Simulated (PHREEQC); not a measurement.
PHREEQC input (Pitzer model, pitzer.dat):

```
SOLUTION 1
  temp 25
  units mol/kgw
  pH 7 charge
  Cl 2
  Mg 1.27
  S(6) 0.44
  Li 0.34
END
```

Output:

```
Initial solution 1.

-----------------------------Solution composition------------------------------

	Elements           Molality       Moles

	Cl                2.000e+00   2.000e+00
	Li                3.400e-01   3.400e-01
	Mg                1.270e+00   1.270e+00
	S(6)              4.400e-01   4.400e-01

----------------------------Description of solution----------------------------

                                       pH  =   5.973      Charge balance
                                       pe  =   4.000
    Specific Conductance (µS/cm,  25°C)  = 92449
                        Density (g/cm³)  =   1.11269
                               Volume (L)  =   1.03030
                        Activity of water  =   0.921
                 Ionic strength (mol/kgw)  =   4.590e+00
                       Mass of water (kg)  =   1.000e+00
                 Total alkalinity (eq/kg)  =   1.967e-15
                       Temperature (°C)  =  25.00
                  Electrical balance (eq)  =  -3.018e-10
 Percent error, 100*(Cat-|An|)/(Cat+|An|)  =  -0.00
                               Iterations  =  12
                         Gamma iterations  =   5
                      Osmotic coefficient  =   1.12169
                         Density of water  =   0.99704
                                  Total H  = 1.110124e+02
                                  Total O  = 5.726622e+01

----------------------------Distribution of species----------------------------

                                                    MacInnes  MacInnes
                                MacInnes       Log       Log       Log    mole V
   Species          Molality    Activity  Molality  Activity     Gamma  cm³/mol

   H+              6.073e-07   1.063e-06    -6.217    -5.973     0.243      0.00
   OH-             7.962e-08   8.769e-09    -7.099    -8.057    -0.958      2.89
   H2O             5.551e+01   9.214e-01     1.744    -0.036     0.000     18.07
Cl            2.000e+00
   Cl-             2.000e+00   1.172e+00     0.301     0.069    -0.232     19.87
Li            3.400e-01
   Li+             3.400e-01   5.108e-01    -0.469    -0.292     0.177      0.08
Mg            1.270e+00
   Mg+2            1.270e+00   8.032e-01     0.104    -0.095    -0.199    -18.39
   MgOH+           1.351e-06   1.080e-06    -5.869    -5.966    -0.097     (0)
S(6)          4.400e-01
   SO4-2           4.400e-01   5.379e-03    -0.357    -2.269    -1.913     24.84
   HSO4-           8.237e-07   5.450e-07    -6.084    -6.264    -0.179     41.87

------------------------------Saturation indices-------------------------------

  Phase               SI** log IAP   log K(298 K,   1 atm)

  Bischofite       -4.76     -0.17    4.59  MgCl2:6H2O
  Brucite          -5.33    -16.21  -10.88  Mg(OH)2
  Epsomite         -0.77     -2.61   -1.85  MgSO4:7H2O
  H2O(g)           -1.54     -0.04    1.50  H2O
  Hexahydrite      -1.01     -2.58   -1.57  MgSO4:6H2O
  Kieserite        -2.13     -2.40   -0.27  MgSO4:H2O
  Leonhardite      -1.62     -2.51   -0.89  MgSO4:4H2O
  MgCl2_2H2O      -14.59     -0.03   14.56  MgCl2:2H2O
  MgCl2_4H2O       -7.08     -0.10    6.98  MgCl2:4H2O
  Pentahydrite     -1.26     -2.54   -1.28  MgSO4:5H2O

**For a gas, SI = log10(fugacity). Fugacity = pressure * phi / 1 atm.
  For ideal gases, phi = 1.
```

Precipitation was switched off in this run. Species that the database lacks are ignored. Rows of some solids may be left out of the saturation table. The pe isn't typed and stays at its default of 4, so the indices of metals, sulfur and redox gases mean little.
